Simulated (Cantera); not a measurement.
Standard-state values (1 bar) from the NASA 1993 polynomials, evaluated with Cantera. Values are per mole of reaction as written; species without (g) are pure solids or liquids, kept so even where they would boil at 1 bar. NbO: taken at fixed stoichiometry.

NbO = O(g) + Nb

```csv
T (K),ΔH° (kJ),ΔS° (J/K),ΔG° (kJ),log10 K,condensed phases
1325,667.9,151.8,466.8,-18.40,"NbO(s), Nb(s)"
1475,667.2,151.2,444.1,-15.73,"NbO(s), Nb(s)"
1625,[?],[?],[?],[?],"NbO(s), Nb(s)"
1775,665.5,150.2,398.9,-11.74,"NbO(s), Nb(s)"
1925,664.6,149.7,376.4,-10.21,"NbO(s), Nb(s)"
2075,[?],[?],[?],[?],"NbO(s), Nb(s)"
2225,577.3,110.2,332.2,-7.80,"NbO(l), Nb(s)"
2375,[?],[?],[?],[?],"NbO(l), Nb(s)"
2525,[?],[?],[?],[?],"NbO(l), Nb(s)"
```

What belongs in the gaps?


- 1625, ΔH° (kJ): 666.4
- 1625, ΔS° (J/K): 150.7
- 1625, ΔG° (kJ): 421.4
- 1625, log10 K: -13.55
- 2075, ΔH° (kJ): 663.6
- 2075, ΔS° (J/K): 149.2
- 2075, ΔG° (kJ): 353.9
- 2075, log10 K: -8.91
- 2375, ΔH° (kJ): 576.4
- 2375, ΔS° (J/K): 109.8
- 2375, ΔG° (kJ): 315.7
- 2375, log10 K: -6.94
- 2525, ΔH° (kJ): 575.8
- 2525, ΔS° (J/K): 109.5
- 2525, ΔG° (kJ): 299.2
- 2525, log10 K: -6.19
